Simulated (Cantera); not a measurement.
An isothermal, constant-pressure homogeneous reactor starts with CH₄ : CO₂ = 1 : 2.6 (molar parts), at 1448 K and 10.0 bar.

Cantera simulation using GRI-Mech 3.0 (53 species, 325 reactions); the numbers are that mechanism's predictions, not measurements.

x: mole fraction; the columns are a selection and need not sum to one.

```json
[
 {"t (s)": "0.000600", "x CH₄": "0.277", "x CO₂": "0.722", "x HO₂": "<1e-12", "x H₂O₂": "<1e-12", "x CH₂CO": "6.25e-12", "x H₂O": "3.88e-6"},
 {"t (s)": "0.00112", "x CH₄": "0.277", "x CO₂": "0.722", "x HO₂": "<1e-12", "x H₂O₂": "<1e-12", "x CH₂CO": "2.48e-11", "x H₂O": "7.96e-6"},
 {"t (s)": "0.00209", "x CH₄": "0.277", "x CO₂": "0.722", "x HO₂": "<1e-12", "x H₂O₂": "<1e-12", "x CH₂CO": "1.06e-10", "x H₂O": "1.77e-5"},
 {"t (s)": "0.00390", "x CH₄": "0.276", "x CO₂": "0.722", "x HO₂": "<1e-12", "x H₂O₂": "<1e-12", "x CH₂CO": "4.97e-10", "x H₂O": "4.46e-5"},
 {"t (s)": "0.00728", "x CH₄": "0.274", "x CO₂": "0.721", "x HO₂": "<1e-12", "x H₂O₂": "<1e-12", "x CH₂CO": "(withheld)", "x H₂O": "0.000132"},
 {"t (s)": "0.0136", "x CH₄": "0.270", "x CO₂": "0.720", "x HO₂": "<1e-12", "x H₂O₂": "<1e-12", "x CH₂CO": "(withheld)", "x H₂O": "0.000441"},
 {"t (s)": "0.0254", "x CH₄": "0.263", "x CO₂": "0.715", "x HO₂": "<1e-12", "x H₂O₂": "<1e-12", "x CH₂CO": "(withheld)", "x H₂O": "0.00150"},
 {"t (s)": "0.0473", "x CH₄": "0.251", "x CO₂": "0.706", "x HO₂": "<1e-12", "x H₂O₂": "<1e-12", "x CH₂CO": "(withheld)", "x H₂O": "0.00484"},
 {"t (s)": "0.0883", "x CH₄": "0.232", "x CO₂": "0.686", "x HO₂": "<1e-12", "x H₂O₂": "<1e-12", "x CH₂CO": "(withheld)", "x H₂O": "0.0142"},
 {"t (s)": "0.165", "x CH₄": "0.203", "x CO₂": "0.647", "x HO₂": "<1e-12", "x H₂O₂": "<1e-12", "x CH₂CO": "(withheld)", "x H₂O": "0.0367"},
 {"t (s)": "0.308", "x CH₄": "0.161", "x CO₂": "0.581", "x HO₂": "<1e-12", "x H₂O₂": "<1e-12", "x CH₂CO": "(withheld)", "x H₂O": "0.0803"},
 {"t (s)": "0.574", "x CH₄": "0.111", "x CO₂": "0.489", "x HO₂": "<1e-12", "x H₂O₂": "<1e-12", "x CH₂CO": "(withheld)", "x H₂O": "0.140"},
 {"t (s)": "1.07", "x CH₄": "0.0684", "x CO₂": "0.405", "x HO₂": "<1e-12", "x H₂O₂": "<1e-12", "x CH₂CO": "(withheld)", "x H₂O": "0.186"},
 {"t (s)": "2.00", "x CH₄": "0.0569", "x CO₂": "0.357", "x HO₂": "<1e-12", "x H₂O₂": "<1e-12", "x CH₂CO": "(withheld)", "x H₂O": "0.192"}
]
```

### Question
Some entries are withheld; supply them.

### Answer

- 0.00728, x CH₂CO: 2.53e-9
- 0.0136, x CH₂CO: 1.33e-8
- 0.0254, x CH₂CO: 6.90e-8
- 0.0473, x CH₂CO: 3.19e-7
- 0.0883, x CH₂CO: 1.16e-6
- 0.165, x CH₂CO: 3.57e-6
- 0.308, x CH₂CO: 1.03e-5
- 0.574, x CH₂CO: 2.64e-5
- 1.07, x CH₂CO: 4.38e-5
- 2.00, x CH₂CO: 3.83e-5
